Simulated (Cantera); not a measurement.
Cantera with NASA thermochemical tables; ideal gases at 1 bar, condensed phases pure. Values are per mole of reaction as written; species without (g) are pure solids or liquids, kept so even where they would boil at 1 bar.

B2O3(g) = 3 O(g) + 2 B, with ΔH° = 1583.5 kJ and ΔS° = 211.2 J/K at 300 K.

Q: How far is the shortcut ΔG° ≈ ΔH°(300 K) − T·ΔS°(300 K) from the full temperature-dependent value at 498, 523, 548, 573, 598, 623, 648, 673, 698, 723, 748 K?

A: 
| T (K) | shortcut (kJ) | full (kJ) | difference (kJ) | difference in log10 K |
|---|---|---|---|---|
| 498 | 1478.4 | 1477.2 | 1.2 | -0.12 |
| 523 | 1473.1 | 1471.7 | 1.4 | -0.14 |
| 548 | 1467.8 | 1466.1 | 1.7 | -0.17 |
| 573 | 1462.5 | 1460.5 | 2.1 | -0.19 |
| 598 | 1457.2 | 1454.8 | 2.4 | -0.21 |
| 623 | 1452.0 | 1449.2 | 2.8 | -0.23 |
| 648 | 1446.7 | 1443.5 | 3.2 | -0.26 |
| 673 | 1441.4 | 1437.8 | 3.6 | -0.28 |
| 698 | 1436.1 | 1432.1 | 4.0 | -0.30 |
| 723 | 1430.8 | 1426.4 | 4.5 | -0.32 |
| 748 | 1425.6 | 1420.7 | 4.9 | -0.34 |
The shortcut ignores the heat-capacity change of the reaction.
